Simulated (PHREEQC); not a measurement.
Part of a PHREEQC output (ion-association model, wateq4f.dat) (species under 1e-09 mol/kgw left out):

```
Initial solution 1.

-----------------------------Solution composition------------------------------

	Elements           Molality       Moles

	Cl                2.600e-04   2.600e-04
	K                 2.600e-04   2.600e-04
	Na                5.430e-03   5.430e-03
	S(6)              5.300e-03   5.300e-03

----------------------------Description of solution----------------------------

                                       pH  =   2.449      Charge balance
                                       pe  =   4.000
                        Activity of water  =   1.000
                 Ionic strength (mol/kgw)  =   1.356e-02
                       Mass of water (kg)  =   1.000e+00
                 Total alkalinity (eq/kg)  =  -5.170e-03
                       Temperature (°C)  =  35.00
                  Electrical balance (eq)  =   7.390e-14
 Percent error, 100*(Cat-|An|)/(Cat+|An|)  =   0.00
                               Iterations  =   8
                                  Total H  = 1.110176e+02
                                  Total O  = 5.552742e+01

----------------------------Distribution of species----------------------------

                                               Log       Log       Log    mole V
   Species          Molality    Activity  Molality  Activity     Gamma  cm³/mol

   H+              3.946e-03   3.559e-03    -2.404    -2.449    -0.045      0.00
   H2O             5.551e+01   9.997e-01     1.744    -0.000     0.000     18.12
Cl            2.600e-04
   Cl-             2.600e-04   2.301e-04    -3.585    -3.638    -0.053     (0)
K             2.600e-04
   K+              2.547e-04   2.254e-04    -3.594    -3.647    -0.053     (0)
   KSO4-           5.269e-06   4.696e-06    -5.278    -5.328    -0.050     (0)
Na            5.430e-03
   Na+             5.359e-03   4.761e-03    -2.271    -2.322    -0.051     (0)
   NaSO4-          7.129e-05   6.353e-05    -4.147    -4.197    -0.050     (0)
S(6)          5.300e-03
   SO4-2           4.000e-03   2.504e-03    -2.398    -2.601    -0.203     (0)
   HSO4-           1.224e-03   1.087e-03    -2.912    -2.964    -0.052     (0)
   NaSO4-          7.129e-05   6.353e-05    -4.147    -4.197    -0.050     (0)
   KSO4-           5.269e-06   4.696e-06    -5.278    -5.328    -0.050     (0)

------------------------------Saturation indices-------------------------------

  Phase               SI** log IAP   log K(308 K,   1 atm)

  H2(g)           -12.90    -16.09   -3.19  H2
  H2O(g)           -1.26     -0.00    1.26  H2O
  Halite           -7.56     -5.96    1.60  NaCl
  Mirabilite       -6.58     -7.25   -0.66  Na2SO4:10H2O
  O2(g)           -54.12    -57.08   -2.96  O2
  Thenardite       -7.05     -7.25   -0.19  Na2SO4

**For a gas, SI = log10(fugacity). Fugacity = pressure * phi / 1 atm.
  For ideal gases, phi = 1.
```

Task: What share of the S does its main species hold, and what mean charge does dissolved S carry?

Result: SO4-2 holds 75 % of the S; over all its species the charge per S is -1.75.

This is a speciation only: nothing precipitates in the calculation. Complexes and solids missing from the database can't appear. Rows of some solids may be left out of the saturation table. The pe isn't typed and stays at its default of 4, so the indices of metals, sulfur and redox gases mean little. Solids whose constants lack an enthalpy keep their 25 °C log K in the table.
